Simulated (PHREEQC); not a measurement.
# Geothermal or formation water (model solution)

A made-up water analysis in mmol/kgw, 70 °C, pH 7.49, pe -0.9: Na 285; K 29.5; Ca 2.4; Mg 75.4; Cl 410; S(6) 37.8; Alkalinity (meq/kgw) 7.75; Si 0.183; Ba 0.02; B 0.812; Fe(2) 0.276.

Cl is adjusted to close the charge balance.
Valence states are taken as typed.

All values are PHREEQC results (ion-association model, phreeqc.dat), not measurements.

No solid was allowed to form.

### Question
Estimate the ionic strength.

### Answer
ionic strength 0.494 mol/kgw.

### Question
In which forms is Ba present?

### Answer
Ba+2 81 %, BaSO4 16 %, BaHCO3+ 2.8 % of the Ba.

The solution is supersaturated, for example in Siderite, Barite, so a real one may precipitate; this is no full list. Species that the database lacks are ignored. Away from 25 °C the constants follow the database's enthalpies or fits; those with neither stay at their 25 °C values.
